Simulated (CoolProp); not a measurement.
A single-stage vapour-compression cycle with isopentane: evaporating at 329.15 K (dew point), condensing at 394.15 K (bubble point), superheat 2 K, subcooling 8 K, compressor efficiency 0.6, no pressure losses. Each further row changes one setting.

Values from CoolProp's reference Helmholtz-energy equation of state, Lemmon 2006. It is a short technical equation, of lower accuracy than the large ones.

```tsv
case	cooling COP	pressure ratio	discharge temperature (K)	refrigerating effect (kJ/kg)	volumetric capacity (kJ/m³)
as stated	2.08	4.53	394.1	173	1210
evaporating temperature 334.15 K	2.38	3.95	394.1	181	1440
condensing temperature 389.15 K	2.38	4.11	389.1	187	1300
subcooling 13 K	2.25	4.53	394.1	188	1300
superheat 12 K	2.16	4.53	398.7	192	1290
compressor efficiency 0.5	1.73	4.53	395.5	173	1210
```

The compression ends wet for: as stated; evaporating temperature 334.15 K; condensing temperature 389.15 K; subcooling 13 K.
